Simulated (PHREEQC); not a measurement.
Dissolve 0.11 mol FeSO4, 0.012 mol CaCl2 and 0.065 mol HCl per kg of water at 20 °C. Closed to the air; pH follows from the charge balance.

Computed with PHREEQC (ion-association model, phreeqc.dat).

Give the saturation index SI = log(IAP/K) of Gypsum (CaSO4:2H2O), Melanterite (FeSO4:7H2O), before anything precipitates. Which could form?

Gypsum -0.07; Melanterite -1.43. All of them are undersaturated. (pH 1.63.)

A positive SI says that a solid can form, not how fast.
